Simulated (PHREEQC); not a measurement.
Part of a PHREEQC output (ion-association model, phreeqc.dat) (species under 1e-09 mol/kgw left out):

```
Initial solution 1.

-----------------------------Solution composition------------------------------

	Elements           Molality       Moles

	B                 1.900e-02   1.900e-02
	Cl                1.600e-02   1.600e-02
	Cu(2)             4.600e-01   4.600e-01
	N(5)              9.200e-01   9.200e-01

----------------------------Description of solution----------------------------

                                       pH  =   1.931      Charge balance
                                       pe  =   4.000
    Specific Conductance (µS/cm,  30°C)  = 66241
                        Density (g/cm³)  =   1.06397
                               Volume (L)  =   1.02262
                        Activity of water  =   0.976
                 Ionic strength (mol/kgw)  =   1.389e+00
                       Mass of water (kg)  =   1.000e+00
                 Total alkalinity (eq/kg)  =  -1.600e-02
                       Temperature (°C)  =  30.00
                  Electrical balance (eq)  =   4.392e-12
 Percent error, 100*(Cat-|An|)/(Cat+|An|)  =   0.00
                               Iterations  =  10
                                  Total H  = 1.110854e+02
                                  Total O  = 5.832322e+01

----------------------------Distribution of species----------------------------

                                               Log       Log       Log    mole V
   Species          Molality    Activity  Molality  Activity     Gamma  cm³/mol

   H+              1.600e-02   1.173e-02    -1.796    -1.931    -0.135      0.00
   H2O             5.551e+01   9.757e-01     1.744    -0.011     0.000     18.09
B             1.900e-02
   H3BO3           1.900e-02   2.616e-02    -1.721    -1.582     0.139     39.59
   H2BO3-          1.627e-09   1.404e-09    -8.789    -8.853    -0.064     (0)
Cl            1.600e-02
   Cl-             1.231e-02   7.283e-03    -1.910    -2.138    -0.228     19.24
   CuCl+           3.673e-03   2.126e-03    -2.435    -2.673    -0.238      1.87
   CuCl2           6.368e-06   8.767e-06    -5.196    -5.057     0.139     36.41
Cu(2)         4.600e-01
   Cu+2            4.563e-01   8.523e-02    -0.341    -1.069    -0.729    -24.90
   CuCl+           3.673e-03   2.126e-03    -2.435    -2.673    -0.238      1.87
   CuCl2           6.368e-06   8.767e-06    -5.196    -5.057     0.139     36.41
   CuOH+           1.226e-07   7.092e-08    -6.912    -7.149    -0.238     (0)
   Cu2(OH)2+2      6.465e-09   3.586e-09    -8.189    -8.445    -0.256     (0)
N(5)          9.200e-01
   NO3-            9.200e-01   4.826e-01    -0.036    -0.316    -0.280     31.10

------------------------------Saturation indices-------------------------------

  Phase               SI** log IAP   log K(303 K,   1 atm)

  H2(g)           -11.92    -15.03   -3.11  H2
  H2O(g)           -1.39     -0.01    1.38  H2O
  O2(g)           -57.82    -60.75   -2.93  O2

**For a gas, SI = log10(fugacity). Fugacity = pressure * phi / 1 atm.
  For ideal gases, phi = 1.
```

### Question
What share of the Cl does its main species hold, and what mean charge does dissolved Cl carry?

### Answer
Cl- holds 77 % of the Cl; over all its species the charge per Cl is -0.54.

Precipitation was switched off in this run. Caution: at this ionic strength the ion-association model is outside its range; a Pitzer model would be the better tool where its parameters exist. Species that the database lacks are ignored. Rows of some solids may be left out of the saturation table. The pe isn't typed and stays at its default of 4, so the indices of metals, sulfur and redox gases mean little.
